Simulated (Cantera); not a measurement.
**Gas activation for diamond growth**

An isothermal, constant-pressure homogeneous reactor starts with 0.206 % CH4, 98.3 % H2, 0.865 % O2, 0.649 % N2, equivalence ratio 57, at 2925 K and 0.132 atm.

Computed with Cantera and GRI-Mech 3.0 (53 species, 325 reactions).

```json
[
 {"t (s)": "2.00e-5", "x CH4": "0.00166", "x H2": "0.968", "x O2": "0.00555", "x CH2CO": "9.77e-10", "x H2O2": "5.61e-7"},
 {"t (s)": "6.21e-5", "x CH4": "0.00121", "x H2": "0.944", "x O2": "0.000125", "x CH2CO": "8.71e-9", "x H2O2": "1.02e-8"},
 {"t (s)": "0.000193", "x CH4": "0.000673", "x H2": "0.926", "x O2": "6.17e-8", "x CH2CO": "8.02e-8", "x H2O2": "1.50e-11"},
 {"t (s)": "0.000599", "x CH4": "0.000116", "x H2": "0.897", "x O2": "1.53e-7", "x CH2CO": "1.48e-7", "x H2O2": "2.54e-11"},
 {"t (s)": "0.00186", "x CH4": "1.63e-6", "x H2": "0.848", "x O2": "3.93e-7", "x CH2CO": "3.75e-9", "x H2O2": "4.09e-11"},
 {"t (s)": "0.00578", "x CH4": "2.88e-12", "x H2": "0.757", "x O2": "1.30e-6", "x CH2CO": "<1e-12", "x H2O2": "7.52e-11"},
 {"t (s)": "0.0179", "x CH4": "<1e-12", "x H2": "0.697", "x O2": "2.32e-6", "x CH2CO": "<1e-12", "x H2O2": "9.68e-11"},
 {"t (s)": "0.0557", "x CH4": "<1e-12", "x H2": "0.693", "x O2": "2.39e-6", "x CH2CO": "<1e-12", "x H2O2": "9.81e-11"},
 {"t (s)": "0.173", "x CH4": "<1e-12", "x H2": "0.693", "x O2": "2.39e-6", "x CH2CO": "<1e-12", "x H2O2": "9.81e-11"},
 {"t (s)": "0.537", "x CH4": "<1e-12", "x H2": "0.693", "x O2": "2.39e-6", "x CH2CO": "<1e-12", "x H2O2": "9.81e-11"},
 {"t (s)": "1.67", "x CH4": "<1e-12", "x H2": "0.693", "x O2": "2.39e-6", "x CH2CO": "<1e-12", "x H2O2": "9.81e-11"},
 {"t (s)": "5.18", "x CH4": "<1e-12", "x H2": "0.693", "x O2": "2.39e-6", "x CH2CO": "<1e-12", "x H2O2": "9.81e-11"},
 {"t (s)": "16.1", "x CH4": "<1e-12", "x H2": "0.693", "x O2": "2.39e-6", "x CH2CO": "<1e-12", "x H2O2": "9.81e-11"},
 {"t (s)": "50.0", "x CH4": "<1e-12", "x H2": "0.693", "x O2": "2.39e-6", "x CH2CO": "<1e-12", "x H2O2": "9.81e-11"}
]
```
x: mole fraction; the columns are a selection and need not sum to one.

Equilibrium at this temperature and pressure: CH4 <1e-12, H2 0.693, O2 2.39e-6, CH2CO <1e-12, H2O2 9.81e-11 (gas phase only).
